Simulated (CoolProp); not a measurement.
A single-stage vapour-compression cycle with the fluid: evaporating at 252.15 K (dew point), condensing at 313.15 K (bubble point), superheat 0 K, subcooling 2 K, compressor efficiency 0.85, no pressure losses. The same conditions are run with several fluids, on thermodynamics alone (safety and materials aside).

Computed with CoolProp (reference Helmholtz-energy equation of state of each fluid (R1224YDZ: Akasaka 2023; fluoroethane (R161): Wu 2012; R1234yf: Lemmon 2022; c-C4F8 (RC318): Platzer 1990; n-butane: Bücker 2006; cis-2-butene: Lemmon 2005)). The equations of Platzer and Polt are older, rougher fits.

```json
[
 {"fluid": "R1224YDZ", "cooling COP": "2.71", "pressure ratio": "12.2", "discharge temperature (K)": "318.8", "refrigerating effect (kJ/kg)": "120", "volumetric capacity (kJ/m³)": "172"},
 {"fluid": "fluoroethane (R161)", "cooling COP": "2.69", "pressure ratio": "6.66", "discharge temperature (K)": "350.3", "refrigerating effect (kJ/kg)": "277", "volumetric capacity (kJ/m³)": "1380"},
 {"fluid": "R1234yf", "cooling COP": "2.39", "pressure ratio": "7.03", "discharge temperature (K)": "315.5", "refrigerating effect (kJ/kg)": "97.4", "volumetric capacity (kJ/m³)": "815"},
 {"fluid": "c-C4F8 (RC318)", "cooling COP": "2.20", "pressure ratio": "9.46", "discharge temperature (K)": "313.2", "refrigerating effect (kJ/kg)": "58.6", "volumetric capacity (kJ/m³)": "299"},
 {"fluid": "n-butane", "cooling COP": "2.72", "pressure ratio": "8.76", "discharge temperature (K)": "318.5", "refrigerating effect (kJ/kg)": "264", "volumetric capacity (kJ/m³)": "323"},
 {"fluid": "cis-2-butene", "cooling COP": "2.85", "pressure ratio": "9.54", "discharge temperature (K)": "334.7", "refrigerating effect (kJ/kg)": "308", "volumetric capacity (kJ/m³)": "298"}
]
```

The compression ends wet for: c-C4F8 (RC318).
